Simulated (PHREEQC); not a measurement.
PHREEQC input (ion-association model, phreeqc.dat):

```
SOLUTION 1
  temp 25
  pressure 100
  units mol/kgw
  pH 7 charge
  F 0.025
  Na 0.023
  Si 1.1e-05
END
```

Output (species under 1e-08 mol/kgw left out):

```
Initial solution 1.

-----------------------------Solution composition------------------------------

	Elements           Molality       Moles

	F                 2.500e-02   2.500e-02
	Na                2.300e-02   2.300e-02
	Si                1.100e-05   1.100e-05

----------------------------Description of solution----------------------------

                                       pH  =   4.200      Charge balance
                                       pe  =   4.000
    Specific Conductance (µS/cm,  25°C)  = 2180
                        Density (g/cm³)  =   1.00251
                               Volume (L)  =   0.99850
                        Activity of water  =   0.999
                 Ionic strength (mol/kgw)  =   2.287e-02
                       Mass of water (kg)  =   1.000e+00
                 Total alkalinity (eq/kg)  =  -2.000e-03
                       Temperature (°C)  =  25.00
                           Pressure (atm)  = 100.00
                  Electrical balance (eq)  =  -1.536e-14
 Percent error, 100*(Cat-|An|)/(Cat+|An|)  =  -0.00
                               Iterations  =   8
                                  Total H  = 1.110144e+02
                                  Total O  = 5.550622e+01

----------------------------Distribution of species----------------------------

                                               Log       Log       Log    mole V
   Species          Molality    Activity  Molality  Activity     Gamma  cm³/mol

   H+              7.132e-05   6.312e-05    -4.147    -4.200    -0.053      0.00
   H2O             5.551e+01   9.992e-01     1.744    -0.000     0.000     17.99
F             2.500e-02
   F-              2.269e-02   1.952e-02    -1.644    -1.710    -0.065     -0.94
   HF              1.739e-03   1.749e-03    -2.760    -2.757     0.002     12.70
   NaF             2.125e-04   2.136e-04    -3.673    -3.670     0.002      7.56
   HF2-            1.452e-04   1.256e-04    -3.838    -3.901    -0.063     22.20
   SiF6-2          1.099e-05   6.240e-06    -4.959    -5.205    -0.246     42.68
Na            2.300e-02
   Na+             2.279e-02   1.976e-02    -1.642    -1.704    -0.062     -0.99
   NaF             2.125e-04   2.136e-04    -3.673    -3.670     0.002      7.56
Si            1.100e-05
   SiF6-2          1.099e-05   6.240e-06    -4.959    -5.205    -0.246     42.68

------------------------------Saturation indices-------------------------------

  Phase               SI** log IAP   log K(298 K, 100 atm)

  Chalcedony       -4.67     -8.21   -3.54  SiO2
  H2(g)           -16.45    -19.60   -3.15  H2
  H2O(g)           -1.47     -0.00    1.47  H2O
  O2(g)           -50.33    -53.27   -2.95  O2
  Quartz           -4.24     -8.21   -3.97  SiO2
  SiO2(a)          -5.47     -8.21   -2.74  SiO2

**For a gas, SI = log10(fugacity). Fugacity = pressure * phi / 1 atm.
  For ideal gases, phi = 1.
```

Precipitation was switched off in this run. Under pressure, the constants of complexes without a molar volume in the database are unreliable. SiF6-2 is the database's only silicon fluoride. Rows of some solids may be left out of the saturation table. The pe isn't typed and stays at its default of 4, so the indices of metals, sulfur and redox gases mean little. Solids without a molar volume get a wrong pressure term in the table.
